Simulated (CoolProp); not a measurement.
R1234ze(E) at 281.04 K and 0.895 MPa flows at 1.6 m/s in a round tube of 1 mm bore and 15 µm roughness, fully developed (64/Re and Nu = 3.66 if laminar; Colebrook and Gnielinski if turbulent). Each further row changes one setting.

Model: reference Helmholtz-energy equation of state, Thol 2016, in CoolProp.

```
case              Reynolds number  Darcy friction factor  pressure drop (Pa/m)  heat-transfer coefficient (W/(m² K))  mass flow (kg/h)
----------------  ---------------  ---------------------  --------------------  ------------------------------------  ----------------
as stated                       …                      …                 76000                                  5670              5.52
velocity 3.2 m/s            16600                 0.0463                     …                                 11700              11.0
diameter 2 mm               16600                      …                 29900                                  5110                 …
```

**Question.** Some entries are withheld; supply them.

**Answer.** 
- as stated, Reynolds number: 8320
- as stated, Darcy friction factor: 0.0487
- velocity 3.2 m/s, pressure drop (Pa/m): 289000
- diameter 2 mm, Darcy friction factor: 0.0383
- diameter 2 mm, mass flow (kg/h): 22.1

Viscosity comes from a separate model (Bell 2016), an estimate that may be off by 10 % or more. Thermal conductivity comes from a separate model (Perkins 2011).
